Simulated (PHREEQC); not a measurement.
PHREEQC input (Pitzer model, pitzer.dat):

```
SOLUTION 1
  temp 20
  units mol/kgw
  pH 7 charge
  Cl 4.3
  K 4.66
  S(6) 0.18
END
```

Output (species under 1e-10 mol/kgw left out):

```
Initial solution 1.

-----------------------------Solution composition------------------------------

	Elements           Molality       Moles

	Cl                4.300e+00   4.300e+00
	K                 4.660e+00   4.660e+00
	S(6)              1.800e-01   1.800e-01

----------------------------Description of solution----------------------------

                                       pH  =   7.165      Charge balance
                                       pe  =   4.000
    Specific Conductance (µS/cm,  20°C)  = 225278
                        Density (g/cm³)  =   1.18058
                               Volume (L)  =   1.14515
                        Activity of water  =   0.854
                 Ionic strength (mol/kgw)  =   4.840e+00
                       Mass of water (kg)  =   1.000e+00
                 Total alkalinity (eq/kg)  =   4.446e-16
                       Temperature (°C)  =  20.00
                  Electrical balance (eq)  =   2.073e-13
 Percent error, 100*(Cat-|An|)/(Cat+|An|)  =   0.00
                               Iterations  =  11
                         Gamma iterations  =   5
                      Osmotic coefficient  =   0.96084
                         Density of water  =   0.99820
                                  Total H  = 1.110124e+02
                                  Total O  = 5.622622e+01

----------------------------Distribution of species----------------------------

                                                    MacInnes  MacInnes
                                MacInnes       Log       Log       Log    mole V
   Species          Molality    Activity  Molality  Activity     Gamma  cm³/mol

   OH-             1.001e-07   8.543e-08    -6.999    -7.068    -0.069      2.90
   H+              3.590e-08   6.841e-08    -7.445    -7.165     0.280      0.00
   H2O             5.551e+01   8.537e-01     1.744    -0.069     0.000     18.05
Cl            4.300e+00
   Cl-             4.300e+00   2.504e+00     0.633     0.399    -0.235     19.76
K             4.660e+00
   K+              4.660e+00   2.591e+00     0.668     0.413    -0.255     11.58
S(6)          1.800e-01
   SO4-2           1.800e-01   3.752e-03    -0.745    -2.426    -1.681     24.68
   HSO4-           6.422e-08   2.130e-08    -7.192    -7.672    -0.479     41.52

------------------------------Saturation indices-------------------------------

  Phase               SI** log IAP   log K(293 K,   1 atm)

  Arcanite          0.35     -1.60   -1.95  K2SO4
  H2O(g)           -1.70     -0.07    1.63  H2O
  Misenite        -45.86    -56.66  -10.81  K8H6(SO4)7
  Sylvite          -0.03      0.81    0.84  KCl

**For a gas, SI = log10(fugacity). Fugacity = pressure * phi / 1 atm.
  For ideal gases, phi = 1.
```

No solid was allowed to form. Saturation is exceeded, for instance for Arcanite; the values hold only as long as no solid forms. Rows of some solids may be left out of the saturation table. The pe isn't typed and stays at its default of 4, so the indices of metals, sulfur and redox gases mean little.
